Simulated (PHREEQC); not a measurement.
PHREEQC input (Pitzer model, pitzer.dat):

```
SOLUTION 1
  temp 25
  units mol/kgw
  pH 7 charge
  S(6) 0.23
  Na 0.46
END
SELECTED_OUTPUT 1
  -reset false
  -pH true
  -pe true
  -ionic_strength true
  -water true
  -totals Cl Na S
  -molalities H+ Na+ Cl- SO4-2 OH- HSO4-
  -equilibrium_phases Halite
  -saturation_indices Mirabilite Thenardite
PRINT
  -reset false
USE solution 1
REACTION_PRESSURE 1
  1 50 100 200 300 400 500 600 800 1000
EQUILIBRIUM_PHASES 1
  Halite 0 30
END
```

Selected output (columns that matter, 9 of 10 rows; P (atm) added in front):

```
P (atm)	pH	mu	Cl	Na	m_H+	m_Na+	m_Cl-	m_OH-	Halite	si_Mirabilite	si_Thenardite
1	6.7079	6.6218	5.9318	6.3918	2.6657e-08	6.3918	5.9318	1.1433e-07	24.068	-0.8046	-0.4934
50	6.699	6.6368	5.9468	6.4068	2.6995e-08	6.4068	5.9468	1.1472e-07	24.053	-0.8046	-0.5034
100	6.6906	6.6509	5.961	6.4209	2.7314e-08	6.4209	5.961	1.152e-07	24.039	-0.8037	-0.5124
200	6.6757	6.6767	5.9867	6.4467	2.7882e-08	6.4467	5.9867	1.164e-07	24.013	-0.8	-0.527
300	6.663	6.6992	6.0092	6.4692	2.8361e-08	6.4692	6.0092	1.1788e-07	23.991	-0.7941	-0.5377
500	6.6436	6.7353	6.0453	6.5053	2.9073e-08	6.5053	6.0453	1.2162e-07	23.955	-0.7769	-0.5485
600	6.6365	6.7496	6.0596	6.5196	2.9317e-08	6.5196	6.0596	1.2384e-07	23.94	-0.7663	-0.5495
800	6.6266	6.7719	6.0819	6.5419	2.9611e-08	6.5419	6.0819	1.2896e-07	23.918	-0.7426	-0.5439
1000	6.6214	6.7878	6.0978	6.5578	2.9681e-08	6.5578	6.0978	1.3489e-07	23.902	-0.7177	-0.5306
```

Complexes and solids missing from the database can't appear.
